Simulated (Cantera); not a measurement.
A freely propagating, adiabatic, planar premixed flame of 6.43 % C2H4, 19.7 % O2, 73.9 % N2, unburnt at 348 K and 10.0 bar; mixture-averaged transport, grid criteria slope 0.08 and curve 0.16, no radiation.

Computed with Cantera and GRI-Mech 3.0 (53 species, 325 reactions). GRI-Mech 3.0 was tuned for natural gas; its chemistry of ethylene as a main component is partial and can be far from experiment. Burning velocities carry a grid error of a few per cent, more on coarse grids.

x: mole fraction of selected species; z is measured from the peak of heat release.

```csv
z (mm),T (K),u (m/s),x C2H4,x O2,x NO,x CH2O,x C2H,x CO
-0.110,348,0.598,0.0642,0.197,<1e-8,4.00e-8,<1e-8,2.99e-6
-0.0735,349,0.600,0.0642,0.196,<1e-8,7.11e-7,<1e-8,3.92e-5
-0.0552,353,0.607,0.0641,0.196,<1e-8,3.27e-6,<1e-8,0.000150
-0.0368,384,0.663,0.0634,0.193,1.08e-8,4.16e-5,<1e-8,0.00126
-0.0184,731,1.28,0.0526,0.165,5.70e-7,0.000866,<1e-8,0.0159
-0.00919,1205,2.14,0.0317,0.123,3.33e-6,0.00177,?,0.0395
0,1674,3.00,0.00859,0.0771,8.42e-6,0.000838,?,0.0637
0.00919,1934,3.47,0.000748,0.0483,1.63e-5,0.000170,?,0.0674
0.0184,2050,3.66,2.55e-5,0.0348,2.49e-5,2.12e-5,?,0.0573
0.0368,2169,3.84,2.37e-8,0.0247,3.74e-5,1.63e-7,<1e-8,0.0406
0.0735,2284,4.01,<1e-8,0.0183,5.42e-5,<1e-8,<1e-8,0.0286
0.147,2372,4.14,<1e-8,0.0139,7.80e-5,<1e-8,<1e-8,0.0211
0.294,2427,4.22,<1e-8,0.0110,0.000112,<1e-8,<1e-8,0.0159
```

Q: What belongs in the gaps?

A: 
- -0.00919, x C2H: 1.26e-8
- 0, x C2H: 1.10e-6
- 0.00919, x C2H: 2.33e-6
- 0.0184, x C2H: 3.86e-7
